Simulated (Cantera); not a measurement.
An adiabatic, constant-pressure homogeneous reactor starts with C₂H₄ : O₂ : N₂ = 1 : 4.11 : 12.7 (molar parts), equivalence ratio 0.73, at 1573 K and 2.30 bar.

Computed with Cantera and GRI-Mech 3.0 (53 species, 325 reactions). GRI-Mech 3.0 was tuned for natural gas; its chemistry of ethylene as a main component is partial and can be far from experiment.

Task: Predict: time of steepest temperature rise; temperature at 1.00 s; equilibrium temperature; x(O₂) at 1.00 s; x(N₂O) at 1.00 s.

Result: 
```json
{
  "time_of_steepest_temperature_rise": "12.0 µs",
  "temperature at 1.00 s": "2852 K",
  "equilibrium_temperature": "2852 K",
  "x(O₂) at 1.00 s": "0.0618 (gas-phase equilibrium 0.0618)",
  "x(N₂O) at 1.00 s": "1.57e-6 (gas-phase equilibrium 1.57e-6)"
}
```
